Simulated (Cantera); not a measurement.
Input (Python, Cantera) and output of one run.

```python
import numpy as np
import cantera as ct

gas_names = [...]  # 95 gases of nasa_gas.yaml made of C, F, H
cond_names = """
    C(gr) C6H6(L) C7H8(L) C8H18(L),n-octa
""".split()


# ... load() reads the species with a 1 bar reference pressure and builds the phases ...
atoms = {
    'c-C4F8': {'C': 4, 'F': 8},
    'F2': {'F': 2},
    'H2': {'H': 2},
}
top_T = {'C(gr)': 4500}  # K; cautious upper limits of use, not melting points


# ... equilibrate(T, P, feed) seeds the gas with the atoms and calls Mixture.equilibrate('TP', solver="gibbs", rtol=1e-10, max_steps=50000) ...
results = []
feed = {'c-C4F8': 1, 'F2': 1.1, 'H2': 1.2}  # mol
T = 2550  # K
P = 7900  # Pa
mix = equilibrate(T, P, feed)
results.append((T, P, feed, dict(zip(mix.species_names, mix.species_moles))))
x = sorted(zip(gas.X, gas.species_names), reverse=True)
print(f"T = {T:g} K  P = {P:g} Pa  gas = {mix.phase_moles(0):.4g} mol")
print("   x: " + "  ".join(f"{s} {v:.3e}" for v, s in x if v > 1e-06))
print("   condensed (mol): " + ("  ".join(f"{mix.phase(i).name} {mix.phase_moles(i):.4g}"
      for i in range(1, mix.n_phases) if mix.phase_moles(i) > 1e-12) or "none"))
```

Output:

```
T = 2550 K  P = 7900 Pa  gas = 6.66 mol
   x: HF 3.603e-01  CF2 3.322e-01  F 2.283e-01  CF4 5.855e-02  CF3 1.186e-02  CF 8.667e-03  H 4.615e-05  C2F2 4.154e-05  C3 1.348e-05  C2F4 1.259e-05  CHF3 4.706e-06  C 4.132e-06  F2 2.131e-06  C2 1.254e-06
   condensed (mol): C(gr) 1.26
```

Method: chemical equilibrium by Gibbs-energy minimisation in Cantera with the NASA 1993 tables (ideal gas, pure condensed phases). The feed counts by its element totals alone. The tables' values for C2F4 are old estimates; treat these amounts as uncertain. Gases not in the tables: C2F6 and larger saturated fluorocarbons.
